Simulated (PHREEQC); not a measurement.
Part of a PHREEQC output (ion-association model, phreeqc.dat) (species under 1e-09 mol/kgw left out):

```
Initial solution 1.

-----------------------------Solution composition------------------------------

	Elements           Molality       Moles

	C(4)              1.638e-02   1.638e-02  Equilibrium with CO2(g)
	F                 9.458e-02   9.458e-02
	Na                5.800e-04   5.800e-04

----------------------------Description of solution----------------------------

                                       pH  =   2.214      Charge balance
                                       pe  =   4.000
    Specific Conductance (µS/cm,  60°C)  = 4728
                        Density (g/cm³)  =   0.98404
                               Volume (L)  =   1.01888
                        Activity of water  =   0.998
                 Ionic strength (mol/kgw)  =   7.232e-03
                       Mass of water (kg)  =   1.000e+00
                 Total alkalinity (eq/kg)  =  -9.400e-02
                       Total CO2 (mol/kg)  =   1.638e-02
                       Temperature (°C)  =  60.00
                  Electrical balance (eq)  =  -1.387e-11
 Percent error, 100*(Cat-|An|)/(Cat+|An|)  =  -0.00
                               Iterations  =  11
                                  Total H  = 1.111064e+02
                                  Total O  = 5.553898e+01

----------------------------Distribution of species----------------------------

                                               Log       Log       Log    mole V
   Species          Molality    Activity  Molality  Activity     Gamma  cm³/mol

   H+              6.653e-03   6.111e-03    -2.177    -2.214    -0.037      0.00
   H2O             5.551e+01   9.980e-01     1.744    -0.001     0.000     18.32
C(4)          1.638e-02
   CO2             1.635e-02   1.638e-02    -1.786    -1.786     0.001     36.19
   (CO2)2          1.267e-05   1.269e-05    -4.897    -4.896     0.001     72.38
   HCO3-           1.504e-06   1.371e-06    -5.823    -5.863    -0.040     25.86
F             9.458e-02
   HF              8.537e-02   8.552e-02    -1.069    -1.068     0.001     13.56
   F-              5.257e-03   4.770e-03    -2.279    -2.321    -0.042     -1.73
   HF2-            1.973e-03   1.793e-03    -2.705    -2.746    -0.042     22.67
   NaF             1.443e-06   1.445e-06    -5.841    -5.840     0.001      8.15
Na            5.800e-04
   Na+             5.786e-04   5.264e-04    -3.238    -3.279    -0.041     -0.20
   NaF             1.443e-06   1.445e-06    -5.841    -5.840     0.001      8.15

------------------------------Saturation indices-------------------------------

  Phase               SI** log IAP   log K(333 K,   1 atm)

  CO2(g)           -0.00     -1.79   -1.78  CO2	 Pressure   1.0 atm, phi 0.996
  H2(g)           -12.57    -15.71   -3.14  H2
  H2O(g)           -0.71     -0.00    0.71  H2O
  O2(g)           -47.78    -50.85   -3.06  O2

**For a gas, SI = log10(fugacity). Fugacity = pressure * phi / 1 atm.
  For ideal gases, phi = 1.
```

What share of the F does its main species hold, and what mean charge does dissolved F carry?

HF holds 90 % of the F; over all its species the charge per F is -0.08.

No solid was allowed to form. Constants without temperature data keep their 25 °C values here. Rows of some solids may be left out of the saturation table. The pe isn't typed and stays at its default of 4, so the indices of metals, sulfur and redox gases mean little. The printed conductance leaves out ions that have no diffusion coefficient in the database. Solids whose constants lack an enthalpy keep their 25 °C log K in the table.
